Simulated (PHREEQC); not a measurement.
Part of a PHREEQC output (ion-association model, phreeqc.dat) (species under 1e-09 mol/kgw left out):

```
Initial solution 1.

-----------------------------Solution composition------------------------------

	Elements           Molality       Moles

	K                 2.600e-03   2.600e-03
	Na                5.800e-03   5.800e-03
	P                 5.500e-03   5.500e-03

----------------------------Description of solution----------------------------

                                       pH  =   7.153      Charge balance
                                       pe  =   4.000
    Specific Conductance (µS/cm,  10°C)  = 531
                        Density (g/cm³)  =   1.00035
                               Volume (L)  =   1.00042
                        Activity of water  =   1.000
                 Ionic strength (mol/kgw)  =   1.124e-02
                       Mass of water (kg)  =   1.000e+00
                 Total alkalinity (eq/kg)  =   2.900e-03
                       Temperature (°C)  =  10.00
                  Electrical balance (eq)  =   1.186e-14
 Percent error, 100*(Cat-|An|)/(Cat+|An|)  =   0.00
                               Iterations  =   7
                                  Total H  = 1.110205e+02
                                  Total O  = 5.552822e+01

----------------------------Distribution of species----------------------------

                                               Log       Log       Log    mole V
   Species          Molality    Activity  Molality  Activity     Gamma  cm³/mol

   H+              7.719e-08   7.035e-08    -7.112    -7.153    -0.040      0.00
   OH-             4.659e-08   4.180e-08    -7.332    -7.379    -0.047     -4.94
   H2O             5.551e+01   9.998e-01     1.744    -0.000     0.000     18.02
K             2.600e-03
   K+              2.590e-03   2.325e-03    -2.587    -2.634    -0.047      8.45
   KHPO4-          9.521e-06   8.595e-06    -5.021    -5.066    -0.044     39.48
Na            5.800e-03
   Na+             5.779e-03   5.206e-03    -2.238    -2.284    -0.045     -2.37
   NaHPO4-         2.132e-05   1.924e-05    -4.671    -4.716    -0.044     34.53
P             5.500e-03
   HPO4-2          2.869e-03   1.896e-03    -2.542    -2.722    -0.180      7.25
   H2PO4-          2.600e-03   2.347e-03    -2.585    -2.630    -0.044     33.59
   NaHPO4-         2.132e-05   1.924e-05    -4.671    -4.716    -0.044     34.53
   KHPO4-          9.521e-06   8.595e-06    -5.021    -5.066    -0.044     39.48
   PO4-3           2.316e-08   8.859e-09    -7.635    -8.053    -0.417    -21.53
   H3PO4           2.009e-08   2.014e-08    -7.697    -7.696     0.001     46.38

------------------------------Saturation indices-------------------------------

  Phase               SI** log IAP   log K(283 K,   1 atm)

  H2(g)           -22.33    -25.39   -3.05  H2
  H2O(g)           -1.91     -0.00    1.91  H2O
  O2(g)           -43.94    -46.70   -2.77  O2

**For a gas, SI = log10(fugacity). Fugacity = pressure * phi / 1 atm.
  For ideal gases, phi = 1.
```

What share of the P does its main species hold, and what mean charge does dissolved P carry?

HPO4-2 holds 52 % of the P; over all its species the charge per P is -1.52.

No solid was allowed to form. Away from 25 °C the constants follow the database's enthalpies or fits; those with neither stay at their 25 °C values. Rows of some solids may be left out of the saturation table. The pe isn't typed and stays at its default of 4, so the indices of metals, sulfur and redox gases mean little. Solids whose constants lack an enthalpy keep their 25 °C log K in the table.
